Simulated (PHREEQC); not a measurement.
Solution (25 °C): 1.3 mmol/kgw H2SO4, 0.19 mmol/kgw CaCl2 and 110 mmol/kgw CuCl2. Closed to the air; pH follows from the charge balance.

Computed with PHREEQC (ion-association model, wateq4f.dat).

Problem. Give the saturation index SI = log(IAP/K) of Chalcanthite (CuSO4:5H2O), Tenorite (CuO), Atacamite (Cu2(OH)3Cl), Gypsum (CaSO4:2H2O), before anything precipitates. Which could form?

Solution. Chalcanthite -2.80; Tenorite -3.79; Atacamite -3.24; Gypsum -3.55. All of them are undersaturated. (pH 2.70.)

A positive SI says that a solid can form, not how fast.
